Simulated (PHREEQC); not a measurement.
Consider water at 75 °C with 0.0056 mol/kgw AlCl3 and 3.1e-05 mol/kgw AgNO3. Closed to the air; pH follows from the charge balance.

Equilibrium calculation in PHREEQC: ion-association model, wateq4f.dat.

Task: Give the saturation index SI = log(IAP/K) of Al(OH)3(a) (Al(OH)3), Gibbsite (Al(OH)3), before anything precipitates. Which could form?

Result: Al(OH)3(a) -1.52; Gibbsite +0.78. Supersaturated: Gibbsite. (pH 3.13.)

At this temperature some constants are extrapolated from 25 °C, and those without enthalpy data are left unchanged.
